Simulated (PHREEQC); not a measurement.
A solution holds 0.0076 mol HF, 0.00072 mol NH4HF2, 0.00022 mol (NH4)2SiF6 and 0.015 mol HCl per kg of water, at 25 °C. Closed to the air; pH follows from the charge balance.

Model: ion-association model, wateq4f.dat, run in PHREEQC.

Give the saturation index SI = log(IAP/K) of Chalcedony (SiO2), Quartz (SiO2), before anything precipitates. Which could form?

Chalcedony -2.69; Quartz -2.26. All of them are undersaturated. (pH 1.88.)

SiF6-2 is the database's only silicon fluoride.

A positive SI says that a solid can form, not how fast.
